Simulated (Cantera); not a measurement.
Input (Python, Cantera) and output of one run.

```python
import numpy as np
import cantera as ct

gas_names = """
    NO
""".split()
cond_names = """
    Cr2N(s) CrN(s) Cr2O3(s) Cr2O3(L)
""".split()


# ... load() reads the species with a 1 bar reference pressure and builds the phases ...
species = {s.name: s for s in load("nasa_gas.yaml", gas_names) + load("nasa_condensed.yaml", cond_names)}
# Each term lists the table entries of one substance; the one whose range holds T is used.
reactions = {
    '5 Cr2N + 3 NO(g) = 8 CrN + Cr2O3':
        [(-5, ['Cr2N(s)']), (-3, ['NO']), (8, ['CrN(s)']), (1, ['Cr2O3(s)', 'Cr2O3(L)'])],
}


def pick(names, T):
    return next(species[n] for n in names if species[n].thermo.min_temp <= T <= species[n].thermo.max_temp)


results = []
for label, terms in reactions.items():
    print(label)
    print("     T/K   dH/kJ  dS/(J/K)   dG/kJ   log10 K")
    for T in [300, 923, 1023, 1123, 1223, 1323, 1423, 1523, 1623, 1723, 1823]:
        used = [(nu, pick(names, T)) for nu, names in terms]
        dH = sum(nu * s.thermo.h(T) for nu, s in used) / 1e6
        dS = sum(nu * s.thermo.s(T) for nu, s in used) / 1e3
        dG = dH - T * dS / 1e3
        logK = -dG * 1e6 / (ct.gas_constant * T * np.log(10))
        results.append((label, T, dH, dS, dG, logK, [s.name for _, s in used]))
        print(f"{T:8g} {dH:8.1f} {dS:8.1f} {dG:8.1f} {logK:8.2f}")
```

Output:

```
5 Cr2N + 3 NO(g) = 8 CrN + Cr2O3
     T/K   dH/kJ  dS/(J/K)   dG/kJ   log10 K
     300  -1719.4   -578.6  -1545.8   269.14
     923  -1698.4   -532.4  -1207.0    68.30
    1023  -1698.5   -532.5  -1153.7    58.91
    1123  -1699.4   -533.4  -1100.4    51.18
    1223  -1701.2   -534.9  -1047.0    44.72
    1323  -1703.9   -537.0   -993.4    39.22
    1423  -1707.4   -539.5   -939.6    34.49
    1523  -1711.7   -542.4   -885.5    30.37
    1623  -1716.7   -545.7   -831.1    26.75
    1723  -1722.6   -549.2   -776.4    23.54
    1823  -1729.2   -552.9   -721.3    20.67
```

Source: NASA polynomial tables (part measured, part estimated), evaluated in Cantera. Condensed species are held in their standard states even where they would react or evaporate.
